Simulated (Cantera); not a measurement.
Source: NASA polynomial tables (part measured, part estimated), evaluated in Cantera. Values are per mole of reaction as written; species without (g) are pure solids or liquids, kept so even where they would boil at 1 bar. VO: taken at fixed stoichiometry.

Between 1148 and 1498 K, where is each reaction favourable under standard conditions?
- 4 VO + 2 NO(g) = 2 V₂O₃ + N₂(g)


- 4 VO + 2 NO(g) = 2 V₂O₃ + N₂(g): ΔG° is -679 kJ at 1148 K and -614 kJ at 1498 K; it stays negative (K > 1). ΔH° is -891 kJ and ΔS° -185 J/K at 1498 K.
